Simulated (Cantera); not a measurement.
A freely propagating, adiabatic, planar premixed flame of C₂H₄ : O₂ : N₂ = 1 : 2.5 : 9.4 (molar parts), equivalence ratio 1.2, unburnt at 425 K and 100.0 Torr; mixture-averaged transport, grid criteria slope 0.08 and curve 0.16, no radiation.

Cantera simulation using GRI-Mech 3.0 (53 species, 325 reactions); the numbers are that mechanism's predictions, not measurements. GRI-Mech 3.0 was tuned for natural gas; its chemistry of ethylene as a main component is partial and can be far from experiment. Burning velocities carry a grid error of a few per cent, more on coarse grids.

x: mole fraction of selected species; z is measured from the peak of heat release.

| z (mm) | T (K) | u (m/s) | x C₂H₄ | x O₂ | x C₂H₂ | x C₂H | x CO | x CH₂CO |
|---|---|---|---|---|---|---|---|---|
| -4.77 | 425 | 1.82 | 0.0775 | 0.194 | <1e-8 | <1e-8 | 7.84e-8 | <1e-8 |
| -3.18 | 425 | 1.82 | 0.0775 | 0.194 | 1.42e-8 | <1e-8 | 2.17e-6 | <1e-8 |
| -2.38 | 426 | 1.83 | 0.0773 | 0.193 | 2.01e-7 | <1e-8 | 2.27e-5 | 4.72e-8 |
| -1.59 | 438 | 1.89 | 0.0768 | 0.192 | 6.90e-6 | <1e-8 | 0.000485 | 2.70e-6 |
| -0.795 | ___ | 3.35 | 0.0644 | 0.167 | 0.000525 | <1e-8 | 0.0164 | 0.000439 |
| -0.397 | ___ | 5.50 | 0.0396 | 0.123 | 0.00236 | 1.84e-7 | 0.0487 | 0.00235 |
| 0 | ___ | 7.56 | 0.0128 | 0.0771 | 0.00447 | 6.08e-6 | 0.0851 | 0.00277 |
| 0.397 | 1889 | 8.80 | 0.00173 | 0.0451 | 0.00237 | 1.32e-5 | 0.104 | 0.000969 |
| 0.795 | 1978 | 9.23 | 0.000107 | 0.0285 | 0.000389 | 4.09e-6 | 0.104 | 0.000155 |
| 1.59 | 2009 | 9.34 | 1.41e-7 | 0.0175 | 2.10e-6 | 3.16e-8 | 0.0907 | 1.17e-6 |
| 3.18 | 2027 | 9.38 | <1e-8 | 0.0136 | <1e-8 | <1e-8 | 0.0791 | <1e-8 |
| 6.36 | 2042 | 9.42 | <1e-8 | 0.0125 | <1e-8 | <1e-8 | 0.0754 | <1e-8 |
| 12.7 | 2063 | 9.50 | <1e-8 | 0.0120 | <1e-8 | <1e-8 | 0.0749 | <1e-8 |

Complete the blanks.


- -0.795, T (K): 759
- -0.397, T (K): 1219
- 0, T (K): 1640
